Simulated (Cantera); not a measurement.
An adiabatic, constant-pressure homogeneous reactor starts with C₂H₄ : O₂ : N₂ = 1 : 1.43 : 5.37 (molar parts), equivalence ratio 2.1, at 1300 K and 3.90 bar. Integrator tolerance rtol = 1e-08.

Detailed kinetics in Cantera: GRI-Mech 3.0 (53 species, 325 reactions). GRI-Mech 3.0 was tuned for natural gas; its chemistry of ethylene as a main component is partial and can be far from experiment.

Problem. What does this change do: pressure from 3.90 bar to 8.20 bar?

Solution. 
```
quantity                                                            before                                      after
---------------------------------  ---------------------------------------  -----------------------------------------
time of steepest temperature rise                                  79.3 µs                                    87.2 µs
temperature at 1.00 s                                               2629 K                                     2644 K
equilibrium temperature                                             2629 K                                     2644 K
x(C₂H₄) at 1.00 s                    <1e-12 (gas-phase equilibrium <1e-12)      <1e-12 (gas-phase equilibrium <1e-12)
x(O₂) at 1.00 s                    9.08e-6 (gas-phase equilibrium 9.08e-6)    4.94e-6 (gas-phase equilibrium 4.94e-6)
x(CH₂CO) at 1.00 s                   <1e-12 (gas-phase equilibrium <1e-12)  3.99e-12 (gas-phase equilibrium 4.38e-12)
x(CO₂) at 1.00 s                     0.0164 (gas-phase equilibrium 0.0164)      0.0164 (gas-phase equilibrium 0.0164)
x(H₂O₂) at 1.00 s                  4.02e-9 (gas-phase equilibrium 4.02e-9)    4.46e-9 (gas-phase equilibrium 4.46e-9)
x(H₂) at 1.00 s                        0.134 (gas-phase equilibrium 0.134)        0.135 (gas-phase equilibrium 0.135)
```

Problem. What does this change do: initial temperature 1300 to 1400 K?

Solution. 
```csv
quantity,before,after
time of steepest temperature rise,79.3 µs,19.9 µs
temperature at 1.00 s,2629 K,2703 K
equilibrium temperature,2629 K,2703 K
x(C₂H₄) at 1.00 s,<1e-12 (gas-phase equilibrium <1e-12),<1e-12 (gas-phase equilibrium <1e-12)
x(O₂) at 1.00 s,9.08e-6 (gas-phase equilibrium 9.08e-6),1.72e-5 (gas-phase equilibrium 1.72e-5)
x(CH₂CO) at 1.00 s,<1e-12 (gas-phase equilibrium <1e-12),<1e-12 (gas-phase equilibrium <1e-12)
x(CO₂) at 1.00 s,0.0164 (gas-phase equilibrium 0.0164),0.0161 (gas-phase equilibrium 0.0161)
x(H₂O₂) at 1.00 s,4.02e-9 (gas-phase equilibrium 4.02e-9),6.34e-9 (gas-phase equilibrium 6.34e-9)
x(H₂) at 1.00 s,0.134 (gas-phase equilibrium 0.134),0.133 (gas-phase equilibrium 0.133)
```
